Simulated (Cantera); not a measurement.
A perfectly stirred reactor is fed with 2.97 % C₂H₆, 20.4 % O₂, 76.6 % N₂, equivalence ratio 0.51, at 1.00 atm; it is adiabatic with a 425 K inlet, and is followed from long to short residence time, starting on the burning branch (τ in s: 0.21, 0.079, 0.03, 0.011, 0.0043, 0.0016, 0.00063, 0.00024, 9e-05, 3.4e-05, 1.3e-05, 4.9e-06).

Cantera simulation using GRI-Mech 3.0 (53 species, 325 reactions); the numbers are that mechanism's predictions, not measurements.

Task: Predict: blow-out, bracketed by the residence times tried; x(C₂H₆) at τ = 0.210 s; x(O₂) at τ = 0.210 s; x(C₂H₂) at τ = 0.210 s; x(CO₂) at τ = 0.210 s; x(OH) at τ = 0.210 s; x(C₂H₆) at τ = 0.630 ms; x(O₂) at τ = 0.630 ms; x(C₂H₂) at τ = 0.630 ms; x(CO₂) at τ = 0.630 ms; x(OH) at τ = 0.630 ms.

Result: 
```
Property                                                                        Result
------------------------------------------------  ------------------------------------
blow-out, bracketed by the residence times tried  burning at 0.630 ms, out at 0.240 ms
x(C₂H₆) at τ = 0.210 s                                                         1.38e-6
x(O₂) at τ = 0.210 s                                                            0.0983
x(C₂H₂) at τ = 0.210 s                                                         1.26e-6
x(CO₂) at τ = 0.210 s                                                           0.0583
x(OH) at τ = 0.210 s                                                          0.000623
x(C₂H₆) at τ = 0.630 ms                                                       0.000103
x(O₂) at τ = 0.630 ms                                                            0.104
x(C₂H₂) at τ = 0.630 ms                                                        3.42e-6
x(CO₂) at τ = 0.630 ms                                                          0.0450
x(OH) at τ = 0.630 ms                                                          0.00191
```
